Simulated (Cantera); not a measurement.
Input (Python, Cantera) and output of one run.

```python
import numpy as np
import cantera as ct

gas_names = """
    C CCL CCL2 CCL3 CCL4 CH CHCL CHCL3 CH2 CH2CL2 CH3 CH3CL CH4 C2 C2CL2 C2CL4 C2CL6 C2H C2HCL
    C2H2,acetylene C2H2,vinylidene C2H3,vinyl C2H4 C2H5 C2H6 C3 C3H3,propargyl C3H4,allene C3H4,propyne
    C3H4,cyclo- C3H5,allyl C3H6,propylene C3H6,cyclo- C3H7,n-propyl C3H7,i-propyl C3H8 C4 C4H2
    C4H4,1,3-cyclo- C4H6,butadiene C4H6,2-butyne C4H6,cyclo- C4H8,1-butene C4H8,cis2-buten
    C4H8,tr2-butene C4H8,isobutene C4H8,cyclo- C4H9,n-butyl C4H9,i-butyl C4H9,s-butyl C4H9,t-butyl
    C4H10,isobutane C4H10,n-butane C5 C5H6,1,3cyclo- C5H8,cyclo- C5H10,1-pentene C5H10,cyclo-
    C5H11,pentyl C5H11,t-pentyl C5H12,n-pentane C5H12,i-pentane CH3C(CH3)2CH3 C6H2 C6H5,phenyl C6H6
    C6H10,cyclo- C6H12,1-hexene C6H12,cyclo- C6H13,n-hexyl C7H7,benzyl C7H8 C7H14,1-heptene
    C7H15,n-heptyl C7H16,n-heptane C8H8,styrene C8H10,ethylbenz C8H16,1-octene C8H17,n-octyl
    C8H18,isooctane C8H18,n-octane C9H19,n-nonyl C10H8,naphthale C10H21,n-decyl C12H9,o-bipheny
    C12H10,bipheny CL CL2 H HCL H2 Si SiC SiC2 SiC4H12 SiCL SiCL2 SiCL3 SiCL4 SiH SiHCL3 SiH2 SiH2CL2
    SiH3 SiH3CL SiH4 Si2 Si2C Si3
""".split()
cond_names = """
    C(gr) C6H6(L) C7H8(L) C8H18(L),n-octa Si(cr) Si(L) SiC(b)
""".split()


def load(file, names, dense=False):
    # The tables refer to 1 bar. Condensed volumes are neglected.
    table = {s.name: s for s in ct.Species.list_from_file(file)}
    out = []
    for n in names:
        d = dict(table[n].input_data)
        d["thermo"] = dict(d["thermo"], **{"reference-pressure": 1e5})
        if dense:
            d["equation-of-state"] = {"model": "constant-volume", "density": "1e6 g/cm^3"}
        out.append(ct.Species.from_dict(d))
    return out


gas = ct.Solution(thermo="ideal-gas", species=load("nasa_gas.yaml", gas_names))
cond = {s.name: ct.Solution(thermo="fixed-stoichiometry", species=[s], name=s.name)
        for s in load("nasa_condensed.yaml", cond_names, dense=True)}
atoms = {
    'SiH2Cl2': {'Si': 1, 'H': 2, 'CL': 2},
    'C2H2': {'C': 2, 'H': 2},
    'H2': {'H': 2},
}
top_T = {'C(gr)': 4500, 'SiC(b)': 3050}  # K; cautious upper limits of use, not melting points


def equilibrate(T, P, feed):
    n = {}
    for name, mol in feed.items():
        for a, k in atoms[name].items():
            n[a] = n.get(a, 0.0) + k * mol
    gas.TPX = T, P, n
    mass = sum(n.values()) * gas.mean_molecular_weight
    gas.equilibrate("TP")
    valid = [c for c in cond.values() if c.min_temp <= T <= top_T.get(c.name, c.max_temp)]
    mix = ct.Mixture([(gas, mass / gas.mean_molecular_weight)] + [(c, 0.0) for c in valid])
    mix.T, mix.P = T, P
    mix.equilibrate("TP", solver="vcs", rtol=1e-11, max_steps=5000)
    return mix


results = []
P = 12000  # Pa
for T in [925, 1025, 1125, 1225, 1325, 1425, 1525, 1625, 1725, 1825, 1925, 2025, 2125, 2225]:
    for m in [7.6, 21, 34, 48, 61, 75, 88, 100, 110, 130, 140]:
        feed = {'SiH2Cl2': 1, 'C2H2': 0.0066, 'H2': m}  # mol
        mix = equilibrate(T, P, feed)
        results.append((T, P, feed, dict(zip(mix.species_names, mix.species_moles))))

for T, P, feed, n in results:
    print(f"{T:7g} {feed['H2']:10.4g}  " + (" + ".join(c for c in cond_names if n.get(c, 0) > 1e-12) or "gas only"))
```

Output:

```
    925        7.6  Si(cr) + SiC(b)
    925         21  Si(cr) + SiC(b)
    925         34  Si(cr) + SiC(b)
    925         48  Si(cr) + SiC(b)
    925         61  Si(cr) + SiC(b)
    925         75  Si(cr) + SiC(b)
    925         88  Si(cr) + SiC(b)
    925        100  Si(cr) + SiC(b)
    925        110  Si(cr) + SiC(b)
    925        130  Si(cr) + SiC(b)
    925        140  Si(cr) + SiC(b)
   1025        7.6  Si(cr) + SiC(b)
   1025         21  Si(cr) + SiC(b)
   1025         34  Si(cr) + SiC(b)
   1025         48  Si(cr) + SiC(b)
   1025         61  Si(cr) + SiC(b)
   1025         75  Si(cr) + SiC(b)
   1025         88  Si(cr) + SiC(b)
   1025        100  Si(cr) + SiC(b)
   1025        110  Si(cr) + SiC(b)
   1025        130  Si(cr) + SiC(b)
   1025        140  Si(cr) + SiC(b)
   1125        7.6  Si(cr) + SiC(b)
   1125         21  Si(cr) + SiC(b)
   1125         34  Si(cr) + SiC(b)
   1125         48  Si(cr) + SiC(b)
   1125         61  Si(cr) + SiC(b)
   1125         75  Si(cr) + SiC(b)
   1125         88  Si(cr) + SiC(b)
   1125        100  Si(cr) + SiC(b)
   1125        110  Si(cr) + SiC(b)
   1125        130  Si(cr) + SiC(b)
   1125        140  Si(cr) + SiC(b)
   1225        7.6  Si(cr) + SiC(b)
   1225         21  Si(cr) + SiC(b)
   1225         34  Si(cr) + SiC(b)
   1225         48  Si(cr) + SiC(b)
   1225         61  Si(cr) + SiC(b)
   1225         75  Si(cr) + SiC(b)
   1225         88  Si(cr) + SiC(b)
   1225        100  Si(cr) + SiC(b)
   1225        110  Si(cr) + SiC(b)
   1225        130  Si(cr) + SiC(b)
   1225        140  Si(cr) + SiC(b)
   1325        7.6  Si(cr) + SiC(b)
   1325         21  Si(cr) + SiC(b)
   1325         34  Si(cr) + SiC(b)
   1325         48  Si(cr) + SiC(b)
   1325         61  Si(cr) + SiC(b)
   1325         75  Si(cr) + SiC(b)
   1325         88  Si(cr) + SiC(b)
   1325        100  Si(cr) + SiC(b)
   1325        110  Si(cr) + SiC(b)
   1325        130  Si(cr) + SiC(b)
   1325        140  Si(cr) + SiC(b)
   1425        7.6  Si(cr) + SiC(b)
   1425         21  Si(cr) + SiC(b)
   1425         34  Si(cr) + SiC(b)
   1425         48  Si(cr) + SiC(b)
   1425         61  Si(cr) + SiC(b)
   1425         75  Si(cr) + SiC(b)
   1425         88  Si(cr) + SiC(b)
   1425        100  Si(cr) + SiC(b)
   1425        110  Si(cr) + SiC(b)
   1425        130  Si(cr) + SiC(b)
   1425        140  Si(cr) + SiC(b)
   1525        7.6  Si(cr) + SiC(b)
   1525         21  Si(cr) + SiC(b)
   1525         34  Si(cr) + SiC(b)
   1525         48  Si(cr) + SiC(b)
   1525         61  Si(cr) + SiC(b)
   1525         75  Si(cr) + SiC(b)
   1525         88  Si(cr) + SiC(b)
   1525        100  Si(cr) + SiC(b)
   1525        110  Si(cr) + SiC(b)
   1525        130  Si(cr) + SiC(b)
   1525        140  Si(cr) + SiC(b)
   1625        7.6  Si(cr) + SiC(b)
   1625         21  Si(cr) + SiC(b)
   1625         34  Si(cr) + SiC(b)
   1625         48  Si(cr) + SiC(b)
   1625         61  Si(cr) + SiC(b)
   1625         75  Si(cr) + SiC(b)
   1625         88  Si(cr) + SiC(b)
   1625        100  Si(cr) + SiC(b)
   1625        110  Si(cr) + SiC(b)
   1625        130  Si(cr) + SiC(b)
   1625        140  Si(cr) + SiC(b)
   1725        7.6  Si(L) + SiC(b)
   1725         21  Si(L) + SiC(b)
   1725         34  Si(L) + SiC(b)
   1725         48  Si(L) + SiC(b)
   1725         61  Si(L) + SiC(b)
   1725         75  Si(L) + SiC(b)
   1725         88  Si(L) + SiC(b)
   1725        100  Si(L) + SiC(b)
   1725        110  Si(L) + SiC(b)
   1725        130  Si(L) + SiC(b)
   1725        140  Si(L) + SiC(b)
   1825        7.6  Si(L) + SiC(b)
   1825         21  Si(L) + SiC(b)
   1825         34  Si(L) + SiC(b)
   1825         48  Si(L) + SiC(b)
   1825         61  Si(L) + SiC(b)
   1825         75  Si(L) + SiC(b)
   1825         88  Si(L) + SiC(b)
   1825        100  Si(L) + SiC(b)
   1825        110  Si(L) + SiC(b)
   1825        130  Si(L) + SiC(b)
   1825        140  Si(L) + SiC(b)
   1925        7.6  Si(L) + SiC(b)
   1925         21  Si(L) + SiC(b)
   1925         34  Si(L) + SiC(b)
   1925         48  Si(L) + SiC(b)
   1925         61  Si(L) + SiC(b)
   1925         75  Si(L) + SiC(b)
   1925         88  Si(L) + SiC(b)
   1925        100  Si(L) + SiC(b)
   1925        110  Si(L) + SiC(b)
   1925        130  Si(L) + SiC(b)
   1925        140  Si(L) + SiC(b)
   2025        7.6  Si(L) + SiC(b)
   2025         21  Si(L) + SiC(b)
   2025         34  Si(L) + SiC(b)
   2025         48  Si(L) + SiC(b)
   2025         61  Si(L) + SiC(b)
   2025         75  Si(L) + SiC(b)
   2025         88  Si(L) + SiC(b)
   2025        100  Si(L) + SiC(b)
   2025        110  Si(L) + SiC(b)
   2025        130  Si(L) + SiC(b)
   2025        140  Si(L) + SiC(b)
   2125        7.6  Si(L) + SiC(b)
   2125         21  Si(L) + SiC(b)
   2125         34  Si(L) + SiC(b)
   2125         48  Si(L) + SiC(b)
   2125         61  Si(L) + SiC(b)
   2125         75  Si(L) + SiC(b)
   2125         88  Si(L) + SiC(b)
   2125        100  Si(L) + SiC(b)
   2125        110  Si(L) + SiC(b)
   2125        130  Si(L) + SiC(b)
   2125        140  Si(L)
   2225        7.6  Si(L) + SiC(b)
   2225         21  Si(L) + SiC(b)
   2225         34  Si(L) + SiC(b)
   2225         48  Si(L)
   2225         61  Si(L)
   2225         75  Si(L)
   2225         88  Si(L)
   2225        100  Si(L)
   2225        110  Si(L)
   2225        130  Si(L)
   2225        140  Si(L)
```

Cantera equilibrium calculation (NASA polynomials, part measured and part estimated; ideal gas, pure solids and liquids). Mutual solubility and eutectic melting of coexisting phases are not modelled. The tables' values for SiCl3 are old estimates.
